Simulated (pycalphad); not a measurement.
## Effect of Mn content in Si-Mn

CALPHAD calculation (pycalphad, COST 507 light-alloy database (1999)), 1 atm. The database dates from 1999; later assessments differ in places, in temperatures and in the compounds included. Amounts are mole fractions of atoms. Kinetics are ignored, which matters at the lower temperatures.

```tsv
alloy	liquidus (°C)	first solid	solidus (°C)	phases at 277 °C
Si-31.42Mn (at.%)	___	___	___	___
Si-41.9Mn (at.%)	1226	MNSI	1150	MN11SI19 0.61, MNSI 0.39
Si-62.85Mn (at.%)	1282	MN5SI3	1075	MN5SI3 0.97, MN3SI 0.03
Si-83.8Mn (at.%)	1081	β-Mn	1040	MN6SI 0.52, MN9SI2 0.48
```

### Question
Fill in the missing entries.

### Answer

- Si-31.42Mn (at.%), liquidus (°C): 1163
- Si-31.42Mn (at.%), first solid: diamond (Si)
- Si-31.42Mn (at.%), solidus (°C): 1144
- Si-31.42Mn (at.%), phases at 277 °C: MN11SI19 0.86, diamond (Si) 0.14

Database names, with the compositions (at.%) that they take in these runs: MN11SI19: Si 63 Mn 37; MNSI: Si 50 Mn 50; MN5SI3: Mn 62 Si 38; MN3SI: Mn 75 Si 25; MN9SI2: Mn 82 Si 18; MN6SI: Mn 85 Si 15.
